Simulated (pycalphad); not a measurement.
CALPHAD calculation (pycalphad, COST 507 light-alloy database (1999)), 1 atm. These are 1990s assessments: newer ones move some temperatures and phases.

Problem. Which phases does Si-69 at.% Ti hold at 2145 K, with what compositions and amounts?

Solution. SI3TI5 with 62.8 at.% Ti and liquid with 74.9 at.% Ti. The lever rule gives (69 − 62.8)/(74.9 − 62.8) = 0.51 of liquid and 0.49 of SI3TI5.

Problem. Which phases does Si-65 at.% Ti hold at 2320 K, with what compositions and amounts?

Solution. SI3TI5 with 62.6 at.% Ti and liquid with 69.0 at.% Ti. The lever rule gives (65 − 62.6)/(69.0 − 62.6) = 0.38 of liquid and 0.62 of SI3TI5.

Problem. Which phases does Si-21 at.% Ti hold at 955 K, with what compositions and amounts?

Solution. diamond (Si) with <0.01 at.% Ti and SI2TI with 33.3 at.% Ti. The lever rule gives (21 − 0.0)/(33.3 − 0.0) = 0.63 of SI2TI and 0.37 of diamond (Si).

Problem. Which phases does Si-58 at.% Ti hold at 885 K, with what compositions and amounts?

Solution. SI4TI5 with 55.6 at.% Ti and SI3TI5 with 62.1 at.% Ti. The lever rule gives (58 − 55.6)/(62.1 − 55.6) = 0.38 of SI3TI5 and 0.62 of SI4TI5.

Database names, with the compositions (at.%) that they take in these runs: SI3TI5: Ti 60-64 Si 36-40; SI4TI5: Ti 56 Si 44; SI2TI: Si 67 Ti 33.
